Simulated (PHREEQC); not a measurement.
Solution (25 °C): 0.0091 mol NH4HF2, 0.0033 mol (NH4)2SiF6 and 0.00024 mol H3AsO4 per kg of water. Closed to the air; pH follows from the charge balance.

Equilibrium calculation in PHREEQC: ion-association model, wateq4f.dat.

Question: Give the saturation index SI = log(IAP/K) of Chalcedony (SiO2), SiO2(a) (SiO2), Quartz (SiO2), before anything precipitates. Which could form?

Answer: Chalcedony -4.07; SiO2(a) -4.91; Quartz -3.64. All of them are undersaturated. (pH 3.18.)

SiF6-2 is the database's only silicon fluoride.
